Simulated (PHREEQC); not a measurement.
Part of a PHREEQC output (ion-association model, phreeqc.dat) (species under 1e-09 mol/kgw left out):

```
Initial solution 1.

-----------------------------Solution composition------------------------------

	Elements           Molality       Moles

	Ca                2.200e-04   2.200e-04
	Cl                2.200e-05   2.200e-05
	F                 3.400e-04   3.400e-04
	K                 2.200e-05   2.200e-05
	Na                3.400e-04   3.400e-04
	S(6)              2.200e-04   2.200e-04

----------------------------Description of solution----------------------------

                                       pH  =   7.083      Charge balance
                                       pe  =   4.000
    Specific Conductance (µS/cm,  25°C)  = 94
                        Density (g/cm³)  =   0.99709
                               Volume (L)  =   1.00296
                        Activity of water  =   1.000
                 Ionic strength (mol/kgw)  =   1.217e-03
                       Mass of water (kg)  =   1.000e+00
                 Total alkalinity (eq/kg)  =  -3.769e-20
                       Temperature (°C)  =  25.00
                  Electrical balance (eq)  =  -4.879e-19
 Percent error, 100*(Cat-|An|)/(Cat+|An|)  =  -0.00
                               Iterations  =   4
                                  Total H  = 1.110124e+02
                                  Total O  = 5.550710e+01

----------------------------Distribution of species----------------------------

                                               Log       Log       Log    mole V
   Species          Molality    Activity  Molality  Activity     Gamma  cm³/mol

   OH-             1.274e-07   1.225e-07    -6.895    -6.912    -0.017     -4.10
   H+              8.575e-08   8.262e-08    -7.067    -7.083    -0.016      0.00
   H2O             5.551e+01   1.000e+00     1.744    -0.000     0.000     18.07
Ca            2.200e-04
   Ca+2            2.140e-04   1.834e-04    -3.670    -3.737    -0.067    -18.13
   CaSO4           5.966e-06   5.967e-06    -5.224    -5.224     0.000      7.50
Cl            2.200e-05
   Cl-             2.200e-05   2.115e-05    -4.658    -4.675    -0.017     18.08
F             3.400e-04
   F-              3.399e-04   3.268e-04    -3.469    -3.486    -0.017     -1.31
   NaF             6.141e-08   6.142e-08    -7.212    -7.212     0.000      7.26
   HF              4.048e-08   4.049e-08    -7.393    -7.393     0.000     12.50
K             2.200e-05
   K+              2.197e-05   2.112e-05    -4.658    -4.675    -0.017      9.01
   KSO4-           2.823e-08   2.716e-08    -7.549    -7.566    -0.017     34.11
Na            3.400e-04
   Na+             3.396e-04   3.267e-04    -3.469    -3.486    -0.017     -1.47
   NaSO4-          3.114e-07   2.996e-07    -6.507    -6.523    -0.017     13.76
   NaF             6.141e-08   6.142e-08    -7.212    -7.212     0.000      7.26
S(6)          2.200e-04
   SO4-2           2.137e-04   1.830e-04    -3.670    -3.738    -0.067     14.52
   CaSO4           5.966e-06   5.967e-06    -5.224    -5.224     0.000      7.50
   NaSO4-          3.114e-07   2.996e-07    -6.507    -6.523    -0.017     13.76
   KSO4-           2.823e-08   2.716e-08    -7.549    -7.566    -0.017     34.11
   HSO4-           1.529e-09   1.470e-09    -8.816    -8.833    -0.017     40.28

------------------------------Saturation indices-------------------------------

  Phase               SI** log IAP   log K(298 K,   1 atm)

  Fluorite         -0.11    -10.71  -10.60  CaF2
  Gypsum           -2.89     -7.47   -4.58  CaSO4:2H2O
  H2(g)           -22.21    -25.32   -3.10  H2
  H2O(g)           -1.50     -0.00    1.50  H2O
  Halite           -9.73     -8.16    1.57  NaCl
  O2(g)           -38.86    -41.75   -2.89  O2
  Sylvite         -10.25     -9.35    0.90  KCl

**For a gas, SI = log10(fugacity). Fugacity = pressure * phi / 1 atm.
  For ideal gases, phi = 1.
```

Q: What share of the Ca does its main species hold, and what mean charge does dissolved Ca carry?

A: Ca+2 holds 97 % of the Ca; over all its species the charge per Ca is 1.95.

This is a speciation only: nothing precipitates in the calculation. Rows of some solids may be left out of the saturation table. The pe isn't typed and stays at its default of 4, so the indices of metals, sulfur and redox gases mean little.
